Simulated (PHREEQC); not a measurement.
Part of a PHREEQC output (ion-association model, wateq4f.dat) (species under 1e-09 mol/kgw left out):

```
Initial solution 1.

-----------------------------Solution composition------------------------------

	Elements           Molality       Moles

	C(4)              2.100e-04   2.100e-04
	Na                9.602e-01   9.602e-01
	S(6)              9.600e-01   9.600e-01

----------------------------Description of solution----------------------------

                                       pH  =   0.707      Charge balance
                                       pe  =   4.000
                        Activity of water  =   0.965
                 Ionic strength (mol/kgw)  =   1.279e+00
                       Mass of water (kg)  =   1.000e+00
                 Total alkalinity (eq/kg)  =  -9.598e-01
                       Total CO2 (mol/kg)  =   2.100e-04
                       Temperature (°C)  =  25.00
                  Electrical balance (eq)  =   7.899e-14
 Percent error, 100*(Cat-|An|)/(Cat+|An|)  =   0.00
                               Iterations  =  10
                                  Total H  = 1.119722e+02
                                  Total O  = 5.934664e+01

----------------------------Distribution of species----------------------------

                                               Log       Log       Log    mole V
   Species          Molality    Activity  Molality  Activity     Gamma  cm³/mol

   H+              2.666e-01   1.964e-01    -0.574    -0.707    -0.133      0.00
   H2O             5.551e+01   9.646e-01     1.744    -0.016     0.000     18.07
C(4)          2.100e-04
   CO2             2.100e-04   2.819e-04    -3.678    -3.550     0.128     (0)
Na            9.602e-01
   Na+             8.529e-01   6.234e-01    -0.069    -0.205    -0.136     (0)
   NaSO4-          1.073e-01   6.901e-02    -0.969    -1.161    -0.192     (0)
S(6)          9.600e-01
   HSO4-           6.932e-01   4.217e-01    -0.159    -0.375    -0.216     (0)
   SO4-2           1.595e-01   2.209e-02    -0.797    -1.656    -0.859     (0)
   NaSO4-          1.073e-01   6.901e-02    -0.969    -1.161    -0.192     (0)

------------------------------Saturation indices-------------------------------

  Phase               SI** log IAP   log K(298 K,   1 atm)

  CO2(g)           -2.08     -3.55   -1.47  CO2
  H2(g)            -9.41    -12.56   -3.15  H2
  H2O(g)           -1.53     -0.02    1.51  H2O
  Mirabilite       -1.11     -2.22   -1.11  Na2SO4:10H2O
  Nahcolite        -8.87     -9.42   -0.55  NaHCO3
  Natron          -18.09    -19.40   -1.31  Na2CO3:10H2O
  O2(g)           -64.39    -67.28   -2.89  O2
  Thenardite       -1.89     -2.07   -0.18  Na2SO4
  Thermonatrite   -19.38    -19.26    0.12  Na2CO3:H2O
  Trona           -27.89    -28.69   -0.80  NaHCO3:Na2CO3:2H2O

**For a gas, SI = log10(fugacity). Fugacity = pressure * phi / 1 atm.
  For ideal gases, phi = 1.
```

Problem. What share of the Na does its main species hold, and what mean charge does dissolved Na carry?

Solution. Na+ holds 89 % of the Na; over all its species the charge per Na is 0.78.

Precipitation was switched off in this run. The ionic strength is past about 0.7 mol/kgw, beyond the range of this activity model, so the values are rough. Rows of some solids may be left out of the saturation table. The pe isn't typed and stays at its default of 4, so the indices of metals, sulfur and redox gases mean little.
